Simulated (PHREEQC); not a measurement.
PHREEQC input (ion-association model, wateq4f.dat):

```
SOLUTION 1
  temp 10
  units mol/kgw
  pH 7 charge
  S(6) 0.0031
  Cu(2) 0.0031
  B 0.19
  F 0.76
  Cl 0.0087
  Na 0.0087
  C(4) 1 CO2(g) -3.4
END
```

Output (species under 1e-12 mol/kgw left out):

```
Initial solution 1.

-----------------------------Solution composition------------------------------

	Elements           Molality       Moles

	B                 1.900e-01   1.900e-01
	C(4)              2.043e-05   2.043e-05  Equilibrium with CO2(g)
	Cl                8.700e-03   8.700e-03
	Cu(2)             3.100e-03   3.100e-03
	F                 7.600e-01   7.600e-01
	Na                8.700e-03   8.700e-03
	S(6)              3.100e-03   3.100e-03

----------------------------Description of solution----------------------------

                                       pH  =   0.830      Charge balance
                                       pe  =   4.000
                        Activity of water  =   0.993
                 Ionic strength (mol/kgw)  =   2.031e-01
                       Mass of water (kg)  =   1.000e+00
                 Total alkalinity (eq/kg)  =  -7.600e-01
                       Total CO2 (mol/kg)  =   2.043e-05
                       Temperature (°C)  =  10.00
                  Electrical balance (eq)  =   1.527e-11
 Percent error, 100*(Cat-|An|)/(Cat+|An|)  =   0.00
                               Iterations  =  12
                                  Total H  = 1.112282e+02
                                  Total O  = 5.553152e+01

----------------------------Distribution of species----------------------------

                                               Log       Log       Log    mole V
   Species          Molality    Activity  Molality  Activity     Gamma  cm³/mol

   H+              1.846e-01   1.478e-01    -0.734    -0.830    -0.097      0.00
   H2O             5.551e+01   9.930e-01     1.744    -0.003     0.000     18.02
B             1.900e-01
   BF4-            1.833e-01   1.257e-01    -0.737    -0.901    -0.164     (0)
   BF3OH-          3.459e-03   2.371e-03    -2.461    -2.625    -0.164     (0)
   H3BO3           3.011e-03   3.155e-03    -2.521    -2.501     0.020     (0)
   BF2(OH)2-       1.854e-04   1.271e-04    -3.732    -3.896    -0.164     (0)
   BF(OH)3-        1.330e-07   9.114e-08    -6.876    -7.040    -0.164     (0)
   H2BO3-          1.343e-11   9.207e-12   -10.872   -11.036    -0.164     (0)
C(4)          2.043e-05
   CO2             2.043e-05   2.141e-05    -4.690    -4.669     0.020     (0)
   HCO3-           6.601e-11   4.949e-11   -10.180   -10.305    -0.125     (0)
   CuHCO3+         3.367e-11   2.528e-11   -10.473   -10.597    -0.124     (0)
Cl            8.700e-03
   Cl-             8.689e-03   6.221e-03    -2.061    -2.206    -0.145     (0)
   CuCl+           1.091e-05   7.877e-06    -4.962    -5.104    -0.141     (0)
   CuCl2           2.117e-08   2.218e-08    -7.674    -7.654     0.020     (0)
Cu(2)         3.100e-03
   Cu+2            3.057e-03   1.019e-03    -2.515    -2.992    -0.477     (0)
   CuSO4           3.065e-05   3.211e-05    -4.514    -4.493     0.020     (0)
   CuCl+           1.091e-05   7.877e-06    -4.962    -5.104    -0.141     (0)
   CuF+            1.829e-06   1.374e-06    -5.738    -5.862    -0.124     (0)
   CuCl2           2.117e-08   2.218e-08    -7.674    -7.654     0.020     (0)
   CuOH+           9.481e-11   6.848e-11   -10.023   -10.164    -0.141     (0)
   CuHCO3+         3.367e-11   2.528e-11   -10.473   -10.597    -0.124     (0)
F             7.600e-01
   BF4-            1.833e-01   1.257e-01    -0.737    -0.901    -0.164     (0)
   HF              1.395e-02   1.462e-02    -1.855    -1.835     0.020     (0)
   BF3OH-          3.459e-03   2.371e-03    -2.461    -2.625    -0.164     (0)
   H2F2            8.958e-04   9.387e-04    -3.048    -3.027     0.020     (0)
   BF2(OH)2-       1.854e-04   1.271e-04    -3.732    -3.896    -0.164     (0)
   F-              1.204e-04   8.561e-05    -3.919    -4.067    -0.148     (0)
   HF2-            5.838e-06   4.151e-06    -5.234    -5.382    -0.148     (0)
   CuF+            1.829e-06   1.374e-06    -5.738    -5.862    -0.124     (0)
   NaF             3.057e-07   3.204e-07    -6.515    -6.494     0.020     (0)
   BF(OH)3-        1.330e-07   9.114e-08    -6.876    -7.040    -0.164     (0)
Na            8.700e-03
   Na+             8.693e-03   6.503e-03    -2.061    -2.187    -0.126     (0)
   NaSO4-          6.768e-06   5.074e-06    -5.170    -5.295    -0.125     (0)
   NaF             3.057e-07   3.204e-07    -6.515    -6.494     0.020     (0)
S(6)          3.100e-03
   HSO4-           2.486e-03   1.821e-03    -2.605    -2.740    -0.135     (0)
   SO4-2           5.770e-04   1.721e-04    -3.239    -3.764    -0.525     (0)
   CuSO4           3.065e-05   3.211e-05    -4.514    -4.493     0.020     (0)
   NaSO4-          6.768e-06   5.074e-06    -5.170    -5.295    -0.125     (0)

------------------------------Saturation indices-------------------------------

  Phase               SI** log IAP   log K(283 K,   1 atm)

  Antlerite       -17.72     -9.43    8.29  Cu3(OH)4SO4
  Atacamite       -13.77     -5.71    8.07  Cu2(OH)3Cl
  Azurite         -31.22    -26.27    4.95  Cu3(OH)2(CO3)2
  Brochantite     -26.11    -10.77   15.34  Cu4(OH)6SO4
  Chalcanthite     -4.08     -6.77   -2.70  CuSO4:5H2O
  CO2(g)           -3.40     -4.67   -1.27  CO2
  Cu(OH)2         -10.57     -1.34    9.23  Cu(OH)2
  CuCO3           -13.32    -22.95   -9.63  CuCO3
  CuF2            -11.02    -11.13   -0.10  CuF2
  CuF2:2H2O        -6.72    -11.13   -4.41  CuF2:2H2O
  CuOCuSO4        -21.00     -8.09   12.91  CuO:CuSO4
  CuSO4           -10.47     -6.76    3.71  CuSO4
  H2(g)            -9.66    -12.74   -3.08  H2
  H2O(g)           -1.92     -0.00    1.92  H2O
  Halite           -5.94     -4.39    1.55  NaCl
  Langite         -29.10    -10.77   18.33  Cu4(OH)6SO4:H2O
  Malachite       -19.72    -13.80    5.92  Cu2(OH)2CO3
  Melanothallite  -11.61     -7.40    4.21  CuCl2
  Mirabilite       -6.32     -8.17   -1.85  Na2SO4:10H2O
  Nahcolite       -11.80    -12.49   -0.69  NaHCO3
  Natron          -22.45    -24.37   -1.92  Na2CO3:10H2O
  O2(g)           -69.23    -72.00   -2.77  O2
  Tenorite         -9.55     -1.33    8.21  CuO
  Thenardite       -7.98     -8.14   -0.16  Na2SO4
  Thermonatrite   -24.57    -24.34    0.23  Na2CO3:H2O
  Trona           -36.74    -36.84   -0.10  NaHCO3:Na2CO3:2H2O

**For a gas, SI = log10(fugacity). Fugacity = pressure * phi / 1 atm.
  For ideal gases, phi = 1.
```

Precipitation was switched off in this run. At this temperature some constants are extrapolated from 25 °C, and those without enthalpy data are left unchanged. Real BF4- forms and hydrolyses slowly; the run takes it at equilibrium. Rows of some solids may be left out of the saturation table. The pe isn't typed and stays at its default of 4, so the indices of metals, sulfur and redox gases mean little. Solids whose constants lack an enthalpy keep their 25 °C log K in the table.
